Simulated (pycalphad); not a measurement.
**Invariant reactions of Al-Ta**

Computed with pycalphad from the COST 507 light-alloy database (1999), at 1 atm. No gas phase is included, though pure Al would boil below 3050 K. These are 1990s assessments: newer ones move some temperatures and phases. Diffusion is slow at the low end, where real alloys seldom reach equilibrium.

| type | reaction on cooling | T (K) | Ta in phase 1 (at.%) | Ta in phase 2 (at.%) | Ta in phase 3 (at.%) |
|---|---|---|---|---|---|
| peritectic | liquid + bcc → SIGMA | 2270.4 | 64.3 | 72.1 | 87.7 |
| eutectic | liquid → AL3M_D022 + AL3TA2_H | 1826.6 | 25.0 | 36.6 | 40.0 |
| eutectic | liquid → AL3TA2_H + SIGMA | 1819.8 | 40.0 | 44.4 | 57.6 |
| peritectic | liquid + AL3M_D022 → fcc | 934.0 | 0.01 | 0.09 | 25.0 |

Phases 1 to 3 are ordered by rising Ta content. The map covers 500 K to 3050 K; reactions that its mapper missed or could not classify are not listed.

Database names, with the compositions (at.%) that they take in these runs: SIGMA: Ta 57-73 Al 27-43; AL3M_D022: Al 75 Ta 25; AL3TA2_H: Al 60 Ta 40.
